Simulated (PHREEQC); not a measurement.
PHREEQC input (ion-association model, wateq4f.dat):

```
SOLUTION 1
  temp 25
  units mmol/kgw
  pH 7 charge
  S(6) 31
  Cu(2) 31
  B 3.8
  F 2
END
```

Output (species under 1e-10 mol/kgw left out):

```
Initial solution 1.

-----------------------------Solution composition------------------------------

	Elements           Molality       Moles

	B                 3.800e-03   3.800e-03
	Cu(2)             3.100e-02   3.100e-02
	F                 2.000e-03   2.000e-03
	S(6)              3.100e-02   3.100e-02

----------------------------Description of solution----------------------------

                                       pH  =   3.254      Charge balance
                                       pe  =   4.000
                        Activity of water  =   0.999
                 Ionic strength (mol/kgw)  =   7.521e-02
                       Mass of water (kg)  =   1.000e+00
                 Total alkalinity (eq/kg)  =  -2.000e-03
                       Temperature (°C)  =  25.00
                  Electrical balance (eq)  =   1.041e-16
 Percent error, 100*(Cat-|An|)/(Cat+|An|)  =   0.00
                               Iterations  =  12
                                  Total H  = 1.110254e+02
                                  Total O  = 5.564138e+01

----------------------------Distribution of species----------------------------

                                               Log       Log       Log    mole V
   Species          Molality    Activity  Molality  Activity     Gamma  cm³/mol

   H+              6.651e-04   5.567e-04    -3.177    -3.254    -0.077      0.00
   H2O             5.551e+01   9.991e-01     1.744    -0.000     0.000     18.07
B             3.800e-03
   H3BO3           3.672e-03   3.736e-03    -2.435    -2.428     0.008     (0)
   BF2(OH)2-       5.894e-05   4.532e-05    -4.230    -4.344    -0.114     (0)
   BF4-            4.172e-05   3.207e-05    -4.380    -4.494    -0.114     (0)
   BF3OH-          2.573e-05   1.978e-05    -4.590    -4.704    -0.114     (0)
   BF(OH)3-        1.382e-06   1.062e-06    -5.860    -5.974    -0.114     (0)
   H2BO3-          5.023e-09   3.862e-09    -8.299    -8.413    -0.114     (0)
Cu(2)         3.100e-02
   Cu+2            1.870e-02   8.102e-03    -1.728    -2.091    -0.363     (0)
   CuSO4           1.217e-02   1.238e-02    -1.915    -1.907     0.008     (0)
   CuF+            1.321e-04   1.053e-04    -3.879    -3.978    -0.098     (0)
   CuOH+           1.842e-07   1.454e-07    -6.735    -6.837    -0.103     (0)
   Cu2(OH)2+2      2.287e-08   9.250e-09    -7.641    -8.034    -0.393     (0)
   Cu(OH)2         5.358e-10   5.451e-10    -9.271    -9.264     0.008     (0)
F             2.000e-03
   F-              9.125e-04   7.143e-04    -3.040    -3.146    -0.106     (0)
   HF              5.862e-04   5.964e-04    -3.232    -3.224     0.008     (0)
   CuF+            1.321e-04   1.053e-04    -3.879    -3.978    -0.098     (0)
   BF2(OH)2-       5.894e-05   4.532e-05    -4.230    -4.344    -0.114     (0)
   BF4-            4.172e-05   3.207e-05    -4.380    -4.494    -0.114     (0)
   BF3OH-          2.573e-05   1.978e-05    -4.590    -4.704    -0.114     (0)
   HF2-            2.088e-06   1.635e-06    -5.680    -5.787    -0.106     (0)
   BF(OH)3-        1.382e-06   1.062e-06    -5.860    -5.974    -0.114     (0)
   H2F2            9.110e-07   9.270e-07    -6.040    -6.033     0.008     (0)
S(6)          3.100e-02
   SO4-2           1.832e-02   7.485e-03    -1.737    -2.126    -0.389     (0)
   CuSO4           1.217e-02   1.238e-02    -1.915    -1.907     0.008     (0)
   HSO4-           5.095e-04   4.052e-04    -3.293    -3.392    -0.100     (0)

------------------------------Saturation indices-------------------------------

  Phase               SI** log IAP   log K(298 K,   1 atm)

  Antlerite        -3.67      4.62    8.29  Cu3(OH)4SO4
  Brochantite      -6.31      9.03   15.34  Cu4(OH)6SO4
  Chalcanthite     -1.58     -4.22   -2.64  CuSO4:5H2O
  Cu(OH)2          -4.22      4.42    8.64  Cu(OH)2
  CuF2             -7.76     -8.38   -0.62  CuF2
  CuF2:2H2O        -3.83     -8.38   -4.55  CuF2:2H2O
  CuOCuSO4        -11.33      0.20   11.53  CuO:CuSO4
  CuSO4            -7.23     -4.22    3.01  CuSO4
  H2(g)           -14.51    -17.66   -3.15  H2
  H2O(g)           -1.51     -0.00    1.51  H2O
  Langite          -7.76      9.03   16.79  Cu4(OH)6SO4:H2O
  O2(g)           -54.17    -57.06   -2.89  O2
  Tenorite         -3.20      4.42    7.62  CuO

**For a gas, SI = log10(fugacity). Fugacity = pressure * phi / 1 atm.
  For ideal gases, phi = 1.
```

This is a speciation only: nothing precipitates in the calculation. Real BF4- forms and hydrolyses slowly; the run takes it at equilibrium. Rows of some solids may be left out of the saturation table. The pe isn't typed and stays at its default of 4, so the indices of metals, sulfur and redox gases mean little.
